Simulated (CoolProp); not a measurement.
The fluid at 293.15 K and 2.91 MPa (liquid) is heated at constant pressure to 372.5 K. The same conditions are run with several fluids, on thermodynamics alone (safety and materials aside).

Values from CoolProp's reference Helmholtz-energy equation of state of each fluid (R410A: Lemmon 2003; R1123: Akasaka 2020; tetradecamethylhexasiloxane (MD4M): Thol 2019; propyne: Polt 1992; R22: Kamei 1995). The equations of Platzer and Polt are older, rougher fits. Blends and air are pseudo-pure fits.

```json
[
 {"fluid": "R410A", "heat (kJ/kg)": "265", "final phase": "gas", "final density (kg/m³)": "83.4"},
 {"fluid": "R1123", "heat (kJ/kg)": "224", "final phase": "gas", "final density (kg/m³)": "92.0"},
 {"fluid": "tetradecamethylhexasiloxane (MD4M)", "heat (kJ/kg)": "142", "final phase": "liquid", "final density (kg/m³)": "820"},
 {"fluid": "propyne", "heat (kJ/kg)": "538", "final phase": "gas", "final density (kg/m³)": "54.1"},
 {"fluid": "R22", "heat (kJ/kg)": "228", "final phase": "gas", "final density (kg/m³)": "106"}
]
```
